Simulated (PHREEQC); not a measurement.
## Brine: speciation

Make-up at 75 °C: 6.1 mol/kgw KOH and 0.17 mol/kgw Na2SO4. Closed to the air; pH follows from the charge balance.

Equilibrium calculation in PHREEQC: Pitzer model, pitzer.dat.

Q: Give the saturation index SI = log(IAP/K) of Glaserite (NaK3(SO4)2), Arcanite (K2SO4), before anything precipitates. Which could form?

A: Glaserite -1.11; Arcanite +0.12. Supersaturated: Arcanite. (pH 14.25.)

In brines, pH and single-ion activities rest on the MacInnes convention. Constants without temperature data keep their 25 °C values here.
